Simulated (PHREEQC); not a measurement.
Model water analysis in mg/kgw, 20 °C, pH 7.03, pe 11.4: Na 37.8; K 2.02; Ca 85; Mg 15.4; Cl 68.6; S(6) as SO4 192; Alkalinity as HCO3 84; Ba 0.48.

Valence states are taken as typed.

Equilibrium calculation in PHREEQC: ion-association model, phreeqc.dat.

No solid was allowed to form.

### Question
Predict the ionic strength, specific conductance.

### Answer
ionic strength 0.0107 mol/kgw; specific conductance 664 µS/cm.

### Question
In which forms is Ba present?

### Answer
Ba+2 73 %, BaSO4 27 %, BaHCO3+ 0.5 % of the Ba.

Examples of supersaturated solids here: Barite. Others may be too.
